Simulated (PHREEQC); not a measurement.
PHREEQC input (ion-association model, phreeqc.dat):

```
SOLUTION 1
  temp 45
  units mol/kgw
  pH 7 charge
  F 0.209
  N(-3) 0.093
  S(6) 0.00062
END
```

Output (species under 1e-12 mol/kgw left out):

```
Initial solution 1.

-----------------------------Solution composition------------------------------

	Elements           Molality       Moles

	F                 2.090e-01   2.090e-01
	N(-3)             9.300e-02   9.300e-02
	S(6)              6.200e-04   6.200e-04

----------------------------Description of solution----------------------------

                                       pH  =   3.079      Charge balance
                                       pe  =   4.000
    Specific Conductance (µS/cm,  45°C)  = 13653
                        Density (g/cm³)  =   0.99259
                               Volume (L)  =   1.01333
                        Activity of water  =   0.995
                 Ionic strength (mol/kgw)  =   9.426e-02
                       Mass of water (kg)  =   1.000e+00
                 Total alkalinity (eq/kg)  =  -1.172e-01
                       Temperature (°C)  =  45.00
                  Electrical balance (eq)  =  -5.687e-15
 Percent error, 100*(Cat-|An|)/(Cat+|An|)  =  -0.00
                               Iterations  =   8
                                  Total H  = 1.115017e+02
                                  Total O  = 5.550870e+01

----------------------------Distribution of species----------------------------

                                               Log       Log       Log    mole V
   Species          Molality    Activity  Molality  Activity     Gamma  cm³/mol

   H+              1.013e-03   8.335e-04    -2.994    -3.079    -0.085      0.00
   OH-             6.347e-11   4.817e-11   -10.197   -10.317    -0.120     -3.36
   H2O             5.551e+01   9.953e-01     1.744    -0.002     0.000     18.19
F             2.090e-01
   HF              9.037e-02   9.236e-02    -1.044    -1.035     0.009     13.21
   F-              6.697e-02   5.083e-02    -1.174    -1.294    -0.120     -1.10
   HF2-            2.583e-02   2.008e-02    -1.588    -1.697    -0.109     22.89
N(-3)         9.300e-02
   NH4+            9.282e-02   6.889e-02    -1.032    -1.162    -0.130     18.51
   NH4SO4-         1.758e-04   1.366e-04    -3.755    -3.864    -0.109     42.55
   NH3             1.726e-07   1.764e-07    -6.763    -6.754     0.009     24.85
S(6)          6.200e-04
   SO4-2           4.186e-04   1.540e-04    -3.378    -3.813    -0.434     17.22
   NH4SO4-         1.758e-04   1.366e-04    -3.755    -3.864    -0.109     42.55
   HSO4-           2.565e-05   1.994e-05    -4.591    -4.700    -0.109     41.46

------------------------------Saturation indices-------------------------------

  Phase               SI** log IAP   log K(318 K,   1 atm)

  H2(g)           -14.26    -17.39   -3.13  H2
  H2O(g)           -1.03     -0.00    1.03  H2O
  NH3(g)           -8.16     -6.75    1.41  NH3
  O2(g)           -48.55    -51.56   -3.01  O2

**For a gas, SI = log10(fugacity). Fugacity = pressure * phi / 1 atm.
  For ideal gases, phi = 1.
```

No solid was allowed to form. Species that the database lacks are ignored. Away from 25 °C the constants follow the database's enthalpies or fits; those with neither stay at their 25 °C values. Rows of some solids may be left out of the saturation table. The pe isn't typed and stays at its default of 4, so the indices of metals, sulfur and redox gases mean little. The printed conductance leaves out ions that have no diffusion coefficient in the database. Solids whose constants lack an enthalpy keep their 25 °C log K in the table.
